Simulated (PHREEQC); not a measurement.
NH3 is added in steps, without added water, to 1 kg of water holding 0.2 mol/kgw NH4HF2, 6.2e-05 mol/kgw (NH4)2SiF6, 0.0001 mol/kgw H3BO3 and 3.9e-05 mol/kgw H2SO4, at 25 °C. Oxygen alone is held at its pressure in air (log pO2 = -0.68). CO2 from the air is kept out. Solids allowed: SiO2(a). Others were left out.

Base run: PHREEQC, ion-association model, wateq4f.dat. Each further column changes one thing. The table gives pH.

```csv
NH3 added (mol),base,0.0025 mol/kgw KF added,diluted 5-fold with water,diluted 10-fold with water,no solid may form
0,3.19,3.20,3.17,3.18,3.19
0.133,4.00,4.00,9.41,9.77,4.00
0.247,8.45,8.45,9.76,10.07,8.45
0.38,9.03,9.03,9.97,10.27,9.03
0.513,9.27,9.27,10.11,10.41,9.27
0.627,9.41,9.41,10.21,10.50,9.41
0.76,9.53,9.53,10.30,10.58,9.53
```

wateq4f.dat counts part of the HF as a dimer, H2F2, which phreeqc.dat doesn't know; its constant is uncertain. SiF6-2 is the database's only silicon fluoride. Real BF4- forms and hydrolyses slowly; the run takes it at equilibrium.
